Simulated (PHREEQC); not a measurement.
0.042 mol of Quartz (SiO2) reacts with 1 kg of water at 80 °C by the database's rate law, with 11 m² per mol, salt factor 1. O2 is buffered at 0.21 atm. CO2 is held at log p = -3.4 (atm). Precipitation was switched off in this run.

All values are PHREEQC results (ion-association model, phreeqc.dat), not measurements.

Problem. Predict SI of Quartz at time (s) = 15800, 398000, 3980000, 6310000, 1.00e7.

Solution. 
```json
[
 {"time (s)": "15800", "SI of Quartz": "-4.08"},
 {"time (s)": "398000", "SI of Quartz": "-2.68"},
 {"time (s)": "3980000", "SI of Quartz": "-1.68"},
 {"time (s)": "6310000", "SI of Quartz": "-1.48"},
 {"time (s)": "1.00e7", "SI of Quartz": "-1.29"}
]
```

Away from 25 °C the constants follow the database's enthalpies or fits; those with neither stay at their 25 °C values.
